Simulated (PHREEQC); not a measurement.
Dissolve 3.6 mmol/kgw NH4HF2, 34 mmol/kgw H2SiF6 and 0.81 mmol/kgw H3PO4 at 65 °C and 500 atm. Closed to the air; pH follows from the charge balance.

Equilibrium calculation in PHREEQC: ion-association model, phreeqc.dat.

Task: Give the saturation index SI = log(IAP/K) of Quartz (SiO2), Chalcedony (SiO2), before anything precipitates. Which could form?

Result: Quartz +0.82; Chalcedony +0.49. Supersaturated: Quartz, Chalcedony. (pH 1.31.)

Under pressure, the constants of complexes without a molar volume in the database are unreliable. Constants without temperature data keep their 25 °C values here. SiF6-2 is the database's only silicon fluoride.

A positive SI says that a solid can form, not how fast.
